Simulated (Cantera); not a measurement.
Standard-state values (1 bar) from the NASA 1993 polynomials, evaluated with Cantera. Values are per mole of reaction as written; species without (g) are pure solids or liquids, kept so even where they would boil at 1 bar. VN: taken at fixed stoichiometry.

**Question.** Between 1298 and 1698 K, where is each reaction favourable under standard conditions?
- 10 VN + 12 H₂O₂(g) = 2 NO₂(g) + 5 V₂O₄ + 8 NH₃(g)

**Answer.** 
- 10 VN + 12 H₂O₂(g) = 2 NO₂(g) + 5 V₂O₄ + 8 NH₃(g): ΔG° is -2980 kJ at 1298 K and -2820 kJ at 1698 K; it stays negative (K > 1). ΔH° is -3481 kJ and ΔS° -389 J/K at 1698 K.
